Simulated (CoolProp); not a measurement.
A single-stage vapour-compression cycle with the fluid: evaporating at 324.15 K (dew point), condensing at 375.15 K (bubble point), superheat 0 K, subcooling 8 K, compressor efficiency 0.6, no pressure losses. The same conditions are run with several fluids, on thermodynamics alone (safety and materials aside).

Computed with CoolProp (reference Helmholtz-energy equation of state of each fluid (chloromethane (R40): Thol 2014; benzene: Thol 2012; n-perfluorohexane: Gao 2022; c-C4F8 (RC318): Platzer 1990; dimethyl ether: Wu 2011; isopentane: Lemmon 2006)). The equations of Platzer and Polt are older, rougher fits.

Rank chloromethane (R40), benzene, n-perfluorohexane, c-C4F8 (RC318), dimethyl ether, isopentane by cooling COP, highest first.

benzene (3.43), chloromethane (R40) (3.05), isopentane (3.03), dimethyl ether (2.82), n-perfluorohexane (2.39), c-C4F8 (RC318) (2.03)

```csv
fluid,pressure ratio,discharge temperature (K),refrigerating effect (kJ/kg),volumetric capacity (kJ/m³)
chloromethane (R40),2.92,430.0,261,6780
benzene,5.06,401.7,334,370
n-perfluorohexane,4.56,375.2,37.8,411
c-C4F8 (RC318),3.21,375.1,36.7,2200
dimethyl ether,2.91,396.8,236,5820
isopentane,3.56,375.1,214,1310
```

The compression ends wet for: n-perfluorohexane; c-C4F8 (RC318); isopentane.
